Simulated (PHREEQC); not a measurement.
Part of a PHREEQC output (ion-association model, wateq4f.dat) (species under 1e-09 mol/kgw left out):

```
Initial solution 1.

-----------------------------Solution composition------------------------------

	Elements           Molality       Moles

	Cs                8.900e-02   8.900e-02
	F                 1.360e-01   1.360e-01
	S(6)              3.000e-01   3.000e-01

----------------------------Description of solution----------------------------

                                       pH  =   0.703      Charge balance
                                       pe  =   4.000
                        Activity of water  =   0.987
                 Ionic strength (mol/kgw)  =   3.890e-01
                       Mass of water (kg)  =   1.000e+00
                 Total alkalinity (eq/kg)  =  -6.470e-01
                       Temperature (°C)  =  20.00
                  Electrical balance (eq)  =  -1.863e-13
 Percent error, 100*(Cat-|An|)/(Cat+|An|)  =  -0.00
                               Iterations  =  10
                                  Total H  = 1.116594e+02
                                  Total O  = 5.670622e+01

----------------------------Distribution of species----------------------------

                                               Log       Log       Log    mole V
   Species          Molality    Activity  Molality  Activity     Gamma  cm³/mol

   H+              2.559e-01   1.981e-01    -0.592    -0.703    -0.111      0.00
   H2O             5.551e+01   9.872e-01     1.744    -0.006     0.000     18.05
Cs            8.900e-02
   Cs+             8.900e-02   6.518e-02    -1.051    -1.186    -0.135     (0)
F             1.360e-01
   HF              8.542e-02   9.342e-02    -1.068    -1.030     0.039     (0)
   H2F2            2.485e-02   2.718e-02    -1.605    -1.566     0.039     (0)
   F-              5.249e-04   3.437e-04    -3.280    -3.464    -0.184     (0)
   HF2-            1.804e-04   1.181e-04    -3.744    -3.928    -0.184     (0)
S(6)          3.000e-01
   HSO4-           2.558e-01   1.753e-01    -0.592    -0.756    -0.164     (0)
   SO4-2           4.415e-02   1.012e-02    -1.355    -1.995    -0.640     (0)

------------------------------Saturation indices-------------------------------

  Phase               SI** log IAP   log K(293 K,   1 atm)

  H2(g)            -9.41    -12.53   -3.13  H2
  H2O(g)           -1.65     -0.01    1.64  H2O
  O2(g)           -66.11    -68.96   -2.85  O2

**For a gas, SI = log10(fugacity). Fugacity = pressure * phi / 1 atm.
  For ideal gases, phi = 1.
```

Task: What share of the S does its main species hold, and what mean charge does dissolved S carry?

Result: HSO4- holds 85 % of the S; over all its species the charge per S is -1.15.

This is a speciation only: nothing precipitates in the calculation. wateq4f.dat counts part of the HF as a dimer, H2F2, which phreeqc.dat doesn't know; its constant is uncertain. Rows of some solids may be left out of the saturation table. The pe isn't typed and stays at its default of 4, so the indices of metals, sulfur and redox gases mean little.
